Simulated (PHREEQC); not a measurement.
**Brine: speciation**

Solution (20 °C): 1.2 mol NaCl and 0.063 mol NaHCO3 per kg of water. Closed to the air; pH follows from the charge balance.

Equilibrium calculation in PHREEQC: Pitzer model, pitzer.dat.

Problem. Give the saturation index SI = log(IAP/K) of Trona (Na3H(CO3)2:2H2O), Halite (NaCl), before anything precipitates. Which could form?

Solution. Trona -4.80; Halite -1.77. All of them are undersaturated. (pH 7.75.)

In brines, pH and single-ion activities rest on the MacInnes convention.
